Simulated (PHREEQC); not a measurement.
Make-up at 20 °C: 0.012 mol HF and 0.0096 mol (NH4)2SiF6 per kg of water. Closed to the air; pH follows from the charge balance.

All values are PHREEQC results (ion-association model, wateq4f.dat), not measurements.

Question: Give the saturation index SI = log(IAP/K) of Chalcedony (SiO2), SiO2(a) (SiO2), Quartz (SiO2), before anything precipitates. Which could form?

Answer: Chalcedony -3.02; SiO2(a) -3.87; Quartz -2.57. All of them are undersaturated. (pH 2.59.)

SiF6-2 is the database's only silicon fluoride.
